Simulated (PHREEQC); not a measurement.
Part of a PHREEQC output (ion-association model, phreeqc.dat) (species under 1e-09 mol/kgw left out):

```
Initial solution 1.

-----------------------------Solution composition------------------------------

	Elements           Molality       Moles

	C(4)              1.239e-03   1.239e-03  Equilibrium with CO2(g)
	Cl                8.100e-02   8.100e-02
	F                 6.626e-02   6.626e-02
	N(-3)             6.442e-02   6.442e-02
	Si                2.100e-04   2.100e-04

----------------------------Description of solution----------------------------

                                       pH  =   1.818      Charge balance
                                       pe  =   4.000
    Specific Conductance (µS/cm,  80°C)  = 36525
                        Density (g/cm³)  =   0.97371
                               Volume (L)  =   1.03258
                        Activity of water  =   0.996
                 Ionic strength (mol/kgw)  =   8.323e-02
                       Mass of water (kg)  =   1.000e+00
                 Total alkalinity (eq/kg)  =  -8.284e-02
                       Total CO2 (mol/kg)  =   1.239e-03
                       Temperature (°C)  =  80.00
                  Electrical balance (eq)  =  -1.226e-16
 Percent error, 100*(Cat-|An|)/(Cat+|An|)  =  -0.00
                               Iterations  =  16
                                  Total H  = 1.113521e+02
                                  Total O  = 5.550869e+01

----------------------------Distribution of species----------------------------

                                               Log       Log       Log    mole V
   Species          Molality    Activity  Molality  Activity     Gamma  cm³/mol

   H+              1.860e-02   1.520e-02    -1.730    -1.818    -0.088      0.00
   H2O             5.551e+01   9.961e-01     1.744    -0.002     0.000     18.54
C(4)          1.239e-03
   CO2             1.239e-03   1.262e-03    -2.907    -2.899     0.008     37.40
   (CO2)2          1.085e-07   1.106e-07    -6.965    -6.956     0.008     74.80
   HCO3-           4.868e-08   3.797e-08    -7.313    -7.421    -0.108     26.05
Cl            8.100e-02
   Cl-             8.100e-02   6.141e-02    -1.092    -1.212    -0.120     17.75
F             6.626e-02
   HF              6.306e-02   6.428e-02    -1.200    -1.192     0.008     13.90
   F-              1.264e-03   9.523e-04    -2.898    -3.021    -0.123     -2.27
   HF2-            3.408e-04   2.623e-04    -3.468    -3.581    -0.114     22.68
   SiF6-2          2.099e-04   7.569e-05    -3.678    -4.121    -0.443     43.56
N(-3)         6.442e-02
   NH4+            6.442e-02   4.748e-02    -1.191    -1.323    -0.132     18.20
   NH3             4.529e-08   4.617e-08    -7.344    -7.336     0.008     24.35
Si            2.100e-04
   SiF6-2          2.099e-04   7.569e-05    -3.678    -4.121    -0.443     43.56
   H4SiO4          8.708e-08   8.876e-08    -7.060    -7.052     0.008     49.37

------------------------------Saturation indices-------------------------------

  Phase               SI** log IAP   log K(353 K,   1 atm)

  Chalcedony       -4.04     -7.05   -3.01  SiO2
  CO2(g)           -1.00     -2.90   -1.90  CO2	 Pressure   0.1 atm, phi 1.000
  H2(g)           -11.86    -14.99   -3.13  H2
  H2O(g)           -0.34     -0.00    0.33  H2O
  NH3(g)           -8.20     -7.34    0.86  NH3
  O2(g)           -44.32    -47.42   -3.11  O2
  Quartz           -3.75     -7.05   -3.30  SiO2
  SiO2(a)          -4.72     -7.05   -2.33  SiO2

**For a gas, SI = log10(fugacity). Fugacity = pressure * phi / 1 atm.
  For ideal gases, phi = 1.
```

### Question
What share of the F does its main species hold, and what mean charge does dissolved F carry?

### Answer
HF holds 95 % of the F; over all its species the charge per F is -0.03.

No solid was allowed to form. Away from 25 °C the constants follow the database's enthalpies or fits; those with neither stay at their 25 °C values. SiF6-2 is the database's only silicon fluoride. Rows of some solids may be left out of the saturation table. The pe isn't typed and stays at its default of 4, so the indices of metals, sulfur and redox gases mean little. Solids whose constants lack an enthalpy keep their 25 °C log K in the table.
